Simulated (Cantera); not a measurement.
What does this Cantera script print?

```python
import numpy as np
import cantera as ct

gas_names = """
    C CN CO CO2 C2 CCN CNC C2N2 C2O C3 C3O2 C4 C4N2 C5 N NCO NO NO2 NO3 N2 N2O O O2 O3 Si SiC SiC2 SiN
    SiO SiO2 Si2 Si2C Si2N Si3
""".split()
cond_names = """
    C(gr) Si(cr) Si(L) SiC(b) SiO2(Lqz) SiO2(hqz) SiO2(L) Si2N2O(s) Si3N4(a)
""".split()


# ... load() reads the species with a 1 bar reference pressure and builds the phases ...
atoms = {
    'SiC': {'Si': 1, 'C': 1},
    'CO2': {'C': 1, 'O': 2},
    'N2': {'N': 2},
}
top_T = {'C(gr)': 4500, 'SiC(b)': 3050, 'Si2N2O(s)': 2100, 'Si3N4(a)': 2400}  # K; cautious upper limits of use, not melting points


# ... equilibrate(T, P, feed) seeds the gas with the atoms and calls Mixture.equilibrate('TP', solver="vcs", rtol=1e-11, max_steps=5000) ...
results = []
feed = {'SiC': 1, 'CO2': 0.17, 'N2': 6.8}  # mol
T = 1475  # K
for P in [0.1, 1.5, 22, 320, 4600, 68000, 1000000]:
    mix = equilibrate(T, P, feed)
    results.append((T, P, feed, dict(zip(mix.species_names, mix.species_moles))))
    x = sorted(zip(gas.X, gas.species_names), reverse=True)
    print(f"T = {T:g} K  P = {P:g} Pa  gas = {mix.phase_moles(0):.4g} mol")
    print("   x: " + "  ".join(f"{s} {v:.3e}" for v, s in x if v > 0.0001))
    print("   condensed (mol): " + ("  ".join(f"{mix.phase(i).name} {mix.phase_moles(i):.4g}"
          for i in range(1, mix.n_phases) if mix.phase_moles(i) > 1e-12) or "none"))
```

It prints:

```
T = 1475 K  P = 0.1 Pa  gas = 7.144 mol
   x: N2 9.519e-01  CO 3.595e-02  SiO 1.164e-02  Si 5.144e-04
   condensed (mol): SiC(b) 0.9132
T = 1475 K  P = 1.5 Pa  gas = 7.14 mol
   x: N2 9.523e-01  CO 3.573e-02  SiO 1.189e-02
   condensed (mol): SiC(b) 0.9149
T = 1475 K  P = 22 Pa  gas = 7.074 mol
   x: N2 9.566e-01  CO 3.836e-02  SiO 5.067e-03
   condensed (mol): SiC(b) 0.8986  Si2N2O(s) 0.03276
T = 1475 K  P = 320 Pa  gas = 7.028 mol
   x: N2 9.596e-01  CO 4.027e-02  SiO 1.447e-04
   condensed (mol): SiC(b) 0.887  Si2N2O(s) 0.05599
T = 1475 K  P = 4600 Pa  gas = 6.467 mol
   x: N2 9.995e-01  CO 5.451e-04
   condensed (mol): C(gr) 0.8394  SiC(b) 0.3271  Si2N2O(s) 0.3365
T = 1475 K  P = 68000 Pa  gas = 6.247 mol
   x: N2 9.999e-01
   condensed (mol): C(gr) 1.17  Si2N2O(s) 0.3395  Si3N4(a) 0.107
T = 1475 K  P = 1e+06 Pa  gas = 6.247 mol
   x: N2 1.000e+00
   condensed (mol): C(gr) 1.17  Si2N2O(s) 0.3399  Si3N4(a) 0.1067
```

Equilibrium computed with Cantera from the NASA thermochemical tables; the gas is ideal and each condensed phase is pure. N2 is the only nitrogen source here; it is nearly inert below about 1500 K, so the nitride shown seldom forms there in practice. Mutual solubility and eutectic melting of coexisting phases are not modelled.
